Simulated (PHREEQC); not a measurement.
A made-up water analysis in mmol/kgw, 25 °C, pH 7.74:

| constituent | mmol/kgw |
|---|---|
| Na | 113 |
| K | 8.44 |
| Ca | 2.85 |
| Mg | 11.4 |
| Cl | 113 |
| S(6) | 17.9 |
| Alkalinity (meq/kgw) | 0.00135 |
| Ba | 0.02 |
| Sr | 0.516 |
| Li | 2.42 |

Valence states are taken as typed.

All values are PHREEQC results (Pitzer model, pitzer.dat), not measurements.

* **ionic strength**: 0.184 mol/kgw
* **specific conductance**: 14700 µS/cm
* **density**: 1.004 g/cm³
* **osmotic coefficient**: 0.889
* **charge-balance error**: 1.5 %

| species | molality | activity | log γ |
|---|---|---|---|
| Cl- | 0.113 | 0.0817 | -0.141 |
| Na+ | 0.113 | 0.0846 | -0.126 |
| SO4-2 | 0.0179 | 0.00393 | -0.658 |
| Mg+2 | 0.0114 | 0.00330 | -0.539 |
| K+ | 0.00844 | 0.00617 | -0.136 |
| Ca+2 | 0.00285 | 0.000745 | -0.582 |
| Li+ | 0.00242 | 0.00186 | -0.113 |
| Sr+2 | 0.000516 | 0.000138 | -0.573 |
| Ba+2 | 2.00e-5 | 5.27e-6 | -0.579 |
| OH- | 8.08e-7 | 5.54e-7 | -0.164 |
| MgOH+ | 3.32e-7 | 2.80e-7 | -0.075 |
| HCO3- | 2.36e-7 | 1.84e-7 | -0.109 |
| H+ | 2.39e-8 | 1.82e-8 | -0.119 |
| HSO4- | 9.35e-9 | 6.82e-9 | -0.137 |

This is a speciation only: nothing precipitates in the calculation. Examples of supersaturated solids here: Barite, Celestite. Others may be too. Complexes and solids missing from the database can't appear.
